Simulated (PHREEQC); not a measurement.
PHREEQC input (ion-association model, phreeqc.dat):

```
SOLUTION 1
  temp 25
  units mmol/kgw
  pH 7 charge
  Cl 2.1
  S(6) 30.1
  Li 56
  Fe(3) 1.4
END
```

Output (species under 1e-10 mol/kgw left out):

```
Initial solution 1.

-----------------------------Solution composition------------------------------

	Elements           Molality       Moles

	Cl                2.100e-03   2.100e-03
	Fe(3)             1.400e-03   1.400e-03
	Li                5.600e-02   5.600e-02
	S(6)              3.010e-02   3.010e-02

----------------------------Description of solution----------------------------

                                       pH  =   3.030      Charge balance
                                       pe  =   4.000
    Specific Conductance (µS/cm,  25°C)  = 5155
                        Density (g/cm³)  =   1.00006
                               Volume (L)  =   1.00338
                        Activity of water  =   0.999
                 Ionic strength (mol/kgw)  =   8.154e-02
                       Mass of water (kg)  =   1.000e+00
                 Total alkalinity (eq/kg)  =  -4.900e-03
                       Temperature (°C)  =  25.00
                  Electrical balance (eq)  =   2.776e-17
 Percent error, 100*(Cat-|An|)/(Cat+|An|)  =   0.00
                               Iterations  =  12
                                  Total H  = 1.110149e+02
                                  Total O  = 5.562679e+01

----------------------------Distribution of species----------------------------

                                               Log       Log       Log    mole V
   Species          Molality    Activity  Molality  Activity     Gamma  cm³/mol

   H+              1.120e-03   9.342e-04    -2.951    -3.030    -0.079      0.00
   H2O             5.551e+01   9.985e-01     1.744    -0.001     0.000     18.07
Cl            2.100e-03
   Cl-             2.099e-03   1.640e-03    -2.678    -2.785    -0.107     18.31
   FeCl+2          8.845e-07   3.549e-07    -6.053    -6.450    -0.397     (0)
   FeCl2+          3.266e-09   2.600e-09    -8.486    -8.585    -0.099     (0)
Fe(3)         1.400e-03
   FeSO4+          9.890e-04   7.871e-04    -3.005    -3.104    -0.099     (0)
   Fe(SO4)2-       2.175e-04   1.725e-04    -3.662    -3.763    -0.101     (0)
   FeOH+2          1.233e-04   4.947e-05    -3.909    -4.306    -0.397     (0)
   Fe+3            3.682e-05   7.168e-06    -4.434    -5.145    -0.711     (0)
   Fe(OH)2+        2.187e-05   1.751e-05    -4.660    -4.757    -0.097     (0)
   FeHSO4+2        4.983e-06   1.969e-06    -5.303    -5.706    -0.403     (0)
   Fe2(OH)2+4      2.702e-06   6.586e-08    -5.568    -7.181    -1.613     (0)
   FeCl+2          8.845e-07   3.549e-07    -6.053    -6.450    -0.397     (0)
   Fe3(OH)4+5      7.983e-08   2.409e-10    -7.098    -9.618    -2.520     (0)
   FeCl2+          3.266e-09   2.600e-09    -8.486    -8.585    -0.099     (0)
   Fe(OH)3         2.366e-09   2.411e-09    -8.626    -8.618     0.008     (0)
Li            5.600e-02
   Li+             5.362e-02   4.327e-02    -1.271    -1.364    -0.093     -1.17
   LiSO4-          2.377e-03   1.892e-03    -2.624    -2.723    -0.099     (0)
S(6)          3.010e-02
   SO4-2           2.515e-02   1.002e-02    -1.600    -1.999    -0.400     15.47
   LiSO4-          2.377e-03   1.892e-03    -2.624    -2.723    -0.099     (0)
   HSO4-           1.147e-03   9.096e-04    -2.940    -3.041    -0.101     40.51
   FeSO4+          9.890e-04   7.871e-04    -3.005    -3.104    -0.099     (0)
   Fe(SO4)2-       2.175e-04   1.725e-04    -3.662    -3.763    -0.101     (0)
   FeHSO4+2        4.983e-06   1.969e-06    -5.303    -5.706    -0.403     (0)

------------------------------Saturation indices-------------------------------

  Phase               SI** log IAP   log K(298 K,   1 atm)

  Fe(OH)3(a)       -0.95      3.94    4.89  Fe(OH)3
  Goethite          4.94      3.94   -1.00  FeOOH
  H2(g)           -14.11    -17.21   -3.10  H2
  H2O(g)           -1.50     -0.00    1.50  H2O
  Hematite         11.89      7.89   -4.01  Fe2O3
  O2(g)           -55.07    -57.96   -2.89  O2

**For a gas, SI = log10(fugacity). Fugacity = pressure * phi / 1 atm.
  For ideal gases, phi = 1.
```

No solid was allowed to form. Saturation is exceeded, for instance for Hematite (slow to form), Goethite (slow to form); the values hold only as long as no solid forms. Species that the database lacks are ignored. Rows of some solids may be left out of the saturation table. The pe isn't typed and stays at its default of 4, so the indices of metals, sulfur and redox gases mean little. The printed conductance leaves out ions that have no diffusion coefficient in the database.
